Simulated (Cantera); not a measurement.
A freely propagating, adiabatic, planar premixed flame of 5.86 % C2H4, 19.7 % O2, 74.4 % N2, unburnt at 700 K and 1.00 atm; mixture-averaged transport, grid criteria slope 0.08 and curve 0.16, no radiation.

Cantera simulation using GRI-Mech 3.0 (53 species, 325 reactions); the numbers are that mechanism's predictions, not measurements. GRI-Mech 3.0 was tuned for natural gas; its chemistry of ethylene as a main component is partial and can be far from experiment. Burning velocities carry a grid error of a few per cent, more on coarse grids.

x: mole fraction of selected species; z is measured from the peak of heat release.

```json
[
 {"z (mm)": "-0.719", "T (K)": "700", "u (m/s)": "3.28", "x C2H4": "0.0586", "x O2": "0.197", "x H2O2": "<1e-8", "x NO": "<1e-8", "x CO": "1.76e-7", "x HO2": "5.61e-8"},
 {"z (mm)": "-0.480", "T (K)": "700", "u (m/s)": "3.28", "x C2H4": "0.0585", "x O2": "0.197", "x H2O2": "8.82e-8", "x NO": "<1e-8", "x CO": "4.92e-6", "x HO2": "1.52e-6"},
 {"z (mm)": "-0.360", "T (K)": "701", "u (m/s)": "3.29", "x C2H4": "0.0585", "x O2": "0.197", "x H2O2": "6.02e-7", "x NO": "<1e-8", "x CO": "3.33e-5", "x HO2": "9.62e-6"},
 {"z (mm)": "-0.240", "T (K)": "708", "u (m/s)": "3.33", "x C2H4": "0.0582", "x O2": "0.196", "x H2O2": "6.34e-6", "x NO": "<1e-8", "x CO": "0.000363", "x HO2": "8.53e-5"},
 {"z (mm)": "-0.120", "T (K)": "877", "u (m/s)": "4.17", "x C2H4": "0.0516", "x O2": "0.181", "x H2O2": "8.43e-5", "x NO": "?", "x CO": "0.00922", "x HO2": "0.000718"},
 {"z (mm)": "-0.0600", "T (K)": "1244", "u (m/s)": "6.02", "x C2H4": "0.0331", "x O2": "0.147", "x H2O2": "9.92e-5", "x NO": "?", "x CO": "0.0332", "x HO2": "0.000895"},
 {"z (mm)": "0", "T (K)": "1654", "u (m/s)": "8.16", "x C2H4": "0.00981", "x O2": "0.103", "x H2O2": "5.76e-6", "x NO": "?", "x CO": "0.0650", "x HO2": "0.000393"},
 {"z (mm)": "0.0600", "T (K)": "1879", "u (m/s)": "9.34", "x C2H4": "0.000955", "x O2": "0.0727", "x H2O2": "5.48e-7", "x NO": "?", "x CO": "0.0784", "x HO2": "7.00e-5"},
 {"z (mm)": "0.120", "T (K)": "1945", "u (m/s)": "9.67", "x C2H4": "3.58e-5", "x O2": "0.0584", "x H2O2": "3.04e-7", "x NO": "?", "x CO": "0.0733", "x HO2": "1.52e-5"},
 {"z (mm)": "0.240", "T (K)": "1991", "u (m/s)": "9.85", "x C2H4": "2.24e-8", "x O2": "0.0486", "x H2O2": "2.68e-7", "x NO": "?", "x CO": "0.0588", "x HO2": "9.14e-6"},
 {"z (mm)": "0.480", "T (K)": "2054", "u (m/s)": "10.1", "x C2H4": "<1e-8", "x O2": "0.0430", "x H2O2": "2.22e-7", "x NO": "?", "x CO": "0.0459", "x HO2": "7.40e-6"},
 {"z (mm)": "0.959", "T (K)": "2134", "u (m/s)": "10.4", "x C2H4": "<1e-8", "x O2": "0.0399", "x H2O2": "1.73e-7", "x NO": "?", "x CO": "0.0398", "x HO2": "5.82e-6"},
 {"z (mm)": "1.92", "T (K)": "2229", "u (m/s)": "10.8", "x C2H4": "<1e-8", "x O2": "0.0374", "x H2O2": "1.32e-7", "x NO": "?", "x CO": "0.0355", "x HO2": "4.36e-6"}
]
```

### Question
Fill in the missing entries.

### Answer

- -0.120, x NO: 1.30e-7
- -0.0600, x NO: 7.32e-7
- 0, x NO: 2.70e-6
- 0.0600, x NO: 6.47e-6
- 0.120, x NO: 1.02e-5
- 0.240, x NO: 1.51e-5
- 0.480, x NO: 2.29e-5
- 0.959, x NO: 3.84e-5
- 1.92, x NO: 6.98e-5
